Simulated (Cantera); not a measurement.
Formation from one mole of O2

Standard-state values (1 bar) from the NASA 1993 polynomials, evaluated with Cantera. Values are per mole of reaction as written; species without (g) are pure solids or liquids, kept so even where they would boil at 1 bar.

2 Hg + O2(g) ⇌ 2 HgO

```
T (K)  ΔH° (kJ)  ΔS° (J/K)  ΔG° (kJ)  log10 K
-----  --------  ---------  --------  -------
400      -180.8     -214.5     -95.0    12.41
500      -179.3     -211.2     -73.7     7.70
600      -177.3     -207.6     -52.8     4.59
700      -175.0     -204.0     -32.2     2.40
800      -172.4     -200.6     -12.0     0.78
```

Zr + O2(g) ⇌ ZrO2(g)

| T (K) | ΔH° (kJ) | ΔS° (J/K) | ΔG° (kJ) | log10 K |
|---|---|---|---|---|
| 400 | -287.0 | 27.5 | -298.0 | 38.91 |
| 500 | -287.6 | 26.1 | -300.6 | 31.41 |
| 600 | -288.2 | 25.1 | -303.2 | 26.39 |
| 700 | -288.8 | 24.1 | -305.6 | 22.81 |
| 800 | -289.5 | 23.2 | -308.0 | 20.11 |

1.143 Ti + O2(g) ⇌ 0.2857 Ti4O7

| T (K) | ΔH° (kJ) | ΔS° (J/K) | ΔG° (kJ) | log10 K |
|---|---|---|---|---|
| 400 | -972.2 | -182.0 | -899.4 | 117.45 |
| 500 | -971.2 | -179.8 | -881.3 | 92.07 |
| 600 | -970.0 | -177.6 | -863.5 | 75.17 |
| 700 | -968.7 | -175.5 | -845.8 | 63.11 |
| 800 | -967.3 | -173.7 | -828.3 | 54.08 |

2 Ba + O2(g) ⇌ 2 BaO

| T (K) | ΔH° (kJ) | ΔS° (J/K) | ΔG° (kJ) | log10 K |
|---|---|---|---|---|
| 400 | -1095.2 | -182.9 | -1022.1 | 133.47 |
| 500 | -1094.3 | -180.7 | -1003.9 | 104.88 |
| 600 | -1093.4 | -179.1 | -985.9 | 85.83 |
| 700 | -1092.7 | -178.0 | -968.1 | 72.24 |
| 800 | -1092.2 | -177.4 | -950.3 | 62.05 |
